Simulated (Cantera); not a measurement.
A closed system holds: 1 mol SiC, 1.7 mol N2O, 9.9 mol H2, 0.03 mol O2.

Points: T (K) = 1273, 1373, 1473, 1573, 1673, 1773, 1873, 1973, 2073; P (Pa) = 0.1, 0.75, 5.6, 42, 320, 2400, 18000, 130000, 1e+06.

Cantera's Mixture.equilibrate('TP', solver="vcs", rtol=1e-11, max_steps=5000) on the NASA tables stopped like this:

```
ERROR: FAILURE its = 5001!

*******************************************************************************
CanteraError thrown by MultiPhase::equilibrate:
VCS solver failed. Return code: -1
*******************************************************************************
```

**Question.** What got this run through?

**Answer.** Several could match; the one computed here: The failure is numerical, not chemical. The same input converged with solver="gibbs", rtol=1e-10, max_steps=50000, and the result passed a check of the equilibrium conditions:
```
   1273        0.1  Si2N2O(s)
   1373        0.1  SiC(b)
   1473        0.1  SiC(b)
   1573        0.1  SiC(b)
   1673        0.1  gas only
   1773        0.1  gas only
   1873        0.1  gas only
   1973        0.1  gas only
   2073        0.1  gas only
   1273       0.75  SiO2(hqz) + Si2N2O(s)
   1373       0.75  SiC(b)
   1473       0.75  SiC(b)
   1573       0.75  SiC(b)
   1673       0.75  SiC(b)
   1773       0.75  gas only
   1873       0.75  gas only
   1973       0.75  gas only
   2073       0.75  gas only
   1273        5.6  SiO2(hqz) + Si2N2O(s)
   1373        5.6  Si2N2O(s)
   1473        5.6  SiC(b)
   1573        5.6  SiC(b)
   1673        5.6  SiC(b)
   1773        5.6  SiC(b)
   1873        5.6  gas only
   1973        5.6  gas only
   2073        5.6  gas only
   1273         42  SiO2(hqz) + Si2N2O(s)
   1373         42  SiO2(hqz) + Si2N2O(s)
   1473         42  Si2N2O(s)
   1573         42  SiC(b)
   1673         42  SiC(b)
   1773         42  SiC(b)
   1873         42  SiC(b)
   1973         42  gas only
   2073         42  gas only
   1273        320  SiO2(hqz) + Si2N2O(s)
   1373        320  SiO2(hqz) + Si2N2O(s)
   1473        320  SiO2(hqz) + Si2N2O(s)
   1573        320  Si2N2O(s)
   1673        320  SiC(b)
   1773        320  SiC(b)
   1873        320  SiC(b)
   1973        320  SiC(b)
   2073        320  gas only
   1273       2400  SiO2(hqz) + Si2N2O(s)
   1373       2400  SiO2(hqz) + Si2N2O(s)
   1473       2400  SiO2(hqz) + Si2N2O(s)
   1573       2400  SiO2(hqz) + Si2N2O(s)
   1673       2400  Si2N2O(s)
   1773       2400  SiC(b) + Si2N2O(s)
   1873       2400  SiC(b)
   1973       2400  SiC(b)
   2073       2400  SiC(b)
   1273    1.8e+04  C(gr) + SiO2(hqz) + Si2N2O(s)
   1373    1.8e+04  SiO2(hqz) + Si2N2O(s)
   1473    1.8e+04  SiO2(hqz) + Si2N2O(s)
   1573    1.8e+04  SiO2(hqz) + Si2N2O(s)
   1673    1.8e+04  SiO2(hqz) + Si2N2O(s)
   1773    1.8e+04  SiO2(L) + Si2N2O(s)
   1873    1.8e+04  Si2N2O(s)
   1973    1.8e+04  SiC(b)
   2073    1.8e+04  SiC(b)
   1273    1.3e+05  C(gr) + SiO2(hqz) + Si2N2O(s)
   1373    1.3e+05  C(gr) + SiO2(hqz) + Si2N2O(s)
   1473    1.3e+05  SiO2(hqz) + Si2N2O(s)
   1573    1.3e+05  SiO2(hqz) + Si2N2O(s)
   1673    1.3e+05  SiO2(hqz) + Si2N2O(s)
   1773    1.3e+05  SiO2(L) + Si2N2O(s)
   1873    1.3e+05  SiO2(L) + Si2N2O(s)
   1973    1.3e+05  Si2N2O(s)
   2073    1.3e+05  SiC(b) + Si2N2O(s)
   1273      1e+06  C(gr) + SiO2(hqz) + Si2N2O(s)
   1373      1e+06  C(gr) + SiO2(hqz) + Si2N2O(s)
   1473      1e+06  C(gr) + SiO2(hqz) + Si2N2O(s)
   1573      1e+06  SiO2(hqz) + Si2N2O(s)
   1673      1e+06  SiO2(hqz) + Si2N2O(s)
   1773      1e+06  SiO2(L) + Si2N2O(s)
   1873      1e+06  SiO2(L) + Si2N2O(s)
   1973      1e+06  SiO2(L) + Si2N2O(s)
   2073      1e+06  SiO2(L) + Si2N2O(s)
```

The gas is ideal and each condensed phase is pure. Mutual solubility and eutectic melting of coexisting phases are not modelled. The tables hold silica as quartz up to 1696 K and as liquid above; real silica turns to tridymite and cristobalite and melts near 1996 K.
